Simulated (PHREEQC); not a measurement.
A made-up water analysis in mg/kgw, 20 °C, pH 6.73, pe 11.4: Na 37.8; K 2.02; Ca 85; Mg 15.4; Cl 68.6; S(6) as SO4 192; Alkalinity as HCO3 84; Ba 0.48.

Valence states are taken as typed.

Model: ion-association model, phreeqc.dat, run in PHREEQC.

The ionic strength comes out as 0.0107 mol/kgw. What activity coefficients do HCO3-, Ba+2, MgHCO3+, NaSO4-, K+ get?

HCO3- 0.90, Ba+2 0.66, MgHCO3+ 0.90, NaSO4- 0.90, K+ 0.90.

This is a speciation only: nothing precipitates in the calculation. The solution is supersaturated, for example in Barite, so a real one may precipitate; this is no full list.
